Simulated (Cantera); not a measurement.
A perfectly stirred reactor is fed with C₂H₆ : O₂ : N₂ = 1 : 2.69 : 25.8 (molar parts), at 10.0 bar; it is adiabatic with a 450 K inlet, and is followed from long to short residence time, starting on the burning branch (τ in s: 0.022, 0.011, 0.0058, 0.003, 0.0016, 0.00081, 0.00042, 0.00022, 0.00011, 5.8e-05).

Model: GRI-Mech 3.0 (53 species, 325 reactions), integrated in Cantera.

Task: What does this change do: O2 2.69 to 1.9 parts?

Result: 
```csv
quantity,before,after
"blow-out, bracketed by the residence times tried","burning at 5.80 ms, out at 3.00 ms",not reached
x(C₂H₆) at τ = 22.0 ms,0.000212,0.0348
x(O₂) at τ = 22.0 ms,0.00314,0.0662
x(H₂O₂) at τ = 22.0 ms,1.91e-7,<1e-12
x(CH₄) at τ = 22.0 ms,0.00176,<1e-12
x(O) at τ = 22.0 ms,3.58e-7,<1e-12
x(C₂H₆) at τ = 0.810 ms,0.0339,0.0348
x(O₂) at τ = 0.810 ms,0.0912,0.0662
x(H₂O₂) at τ = 0.810 ms,<1e-12,<1e-12
x(CH₄) at τ = 0.810 ms,<1e-12,<1e-12
x(O) at τ = 0.810 ms,<1e-12,<1e-12
state,not reached,not burning at any residence time tried
```

Task: What does this change do: N2 25.8 to 34 parts?

Result: 
| quantity | before | after |
|---|---|---|
| blow-out, bracketed by the residence times tried | burning at 5.80 ms, out at 3.00 ms | burning at 22.0 ms, out at 11.0 ms |
| x(C₂H₆) at τ = 22.0 ms | 0.000212 | 0.00107 |
| x(O₂) at τ = 22.0 ms | 0.00314 | 0.00835 |
| x(H₂O₂) at τ = 22.0 ms | 1.91e-7 | 2.54e-5 |
| x(CH₄) at τ = 22.0 ms | 0.00176 | 0.000732 |
| x(O) at τ = 22.0 ms | 3.58e-7 | 1.34e-7 |
| x(C₂H₆) at τ = 0.810 ms | 0.0339 | 0.0265 |
| x(O₂) at τ = 0.810 ms | 0.0912 | 0.0714 |
| x(H₂O₂) at τ = 0.810 ms | <1e-12 | <1e-12 |
| x(CH₄) at τ = 0.810 ms | <1e-12 | <1e-12 |
| x(O) at τ = 0.810 ms | <1e-12 | <1e-12 |
